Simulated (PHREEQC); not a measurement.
Acid mine or pickling water: speciation

A made-up water analysis in mg/L, 40 °C, pH 3.76, pe 9:

```json
[
 {"constituent": "Na", "mg/L": "261"},
 {"constituent": "K", "mg/L": "11.5"},
 {"constituent": "Ca", "mg/L": "111"},
 {"constituent": "Mg", "mg/L": "154"},
 {"constituent": "Cl", "mg/L": "97.5"},
 {"constituent": "S(6) as SO4", "mg/L": "1300"},
 {"constituent": "Sr", "mg/L": "6.69"}
]
```

Valence states are taken as typed.

Model: ion-association model, phreeqc.dat, run in PHREEQC.

Each row changes one thing in this solution. This is a speciation only: nothing precipitates in the calculation.

| case | ionic strength (mol/kgw) | SO4-2 (mol/kgw) | Mg+2 (mol/kgw) | MgSO4 (mol/kgw) | Ca+2 (mol/kgw) | CaSO4 (mol/kgw) | SI of Celestite (SrSO4) | SI of Gypsum (CaSO4:2H2O) |
|---|---|---|---|---|---|---|---|---|
| as made | 0.0372 | 0.00943 | 0.00354 | 0.00281 | 0.00191 | 0.000868 | -0.19 | -0.76 |
| Ca from 111 to 222 mg/L | 0.0405 | 0.00888 | 0.00370 | 0.00265 | 0.00393 | 0.00161 | -0.22 | -0.49 |
| all concentrations times 3 at the same typed pH | 0.0996 | 0.0250 | 0.00869 | 0.0104 | ? | 0.00336 | +0.40 | -0.16 |
| temperature from 40 to 35 °C at the same typed pH | 0.0379 | ? | 0.00369 | 0.00266 | 0.00191 | 0.000860 | -0.21 | -0.75 |

Fill in the missing entries.


- all concentrations times 3 at the same typed pH, Ca+2 (mol/kgw): 0.00499
- temperature from 40 to 35 °C at the same typed pH, SO4-2 (mol/kgw): 0.00960

Species that the database lacks are ignored. Some of these states are supersaturated (in Celestite, for instance). Away from 25 °C the constants follow the database's enthalpies or fits; those with neither stay at their 25 °C values.
